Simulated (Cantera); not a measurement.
A closed system holds: 1 mol c-C4F8, 0.15 mol H2, equilibrated at 2750 K and 0.110 bar.

Method: chemical equilibrium by Gibbs-energy minimisation in Cantera with the NASA 1993 tables (ideal gas, pure condensed phases). Candidate condensed phases: C, C6H6, C7H8, C8H18; 95 gas species. The feed counts by its element totals alone. The tables' values for C2F4 are old estimates; treat these amounts as uncertain. Gases not in the tables: C2F6 and larger saturated fluorocarbons. Kinetics and transport are ignored.

Base state: CF2 0.455, F 0.423, HF 0.0581, CF 0.0277, CF4 0.0240, CF3 0.0120, C3 0.000153, C2F2 0.000118 (mole fractions); condensed: C(graphite).

**Question.** What changes in the equilibrium state with this change: temperature from 2750 K to 1823 K?

**Answer.** 
```tsv
species	before	after
CF4	0.0240	0.857
HF	0.0581	0.134
CF2	0.455	0.00621
F	0.423	0.000894
CF	0.0277	1.58e-6
CF3	0.0120	0.00121
C3	0.000153	<1e-9
C	3.43e-5	<1e-9
C2	1.48e-5	<1e-9
C2F2	0.000118	1.47e-8
C(graphite), mol	1.32	2.07
```
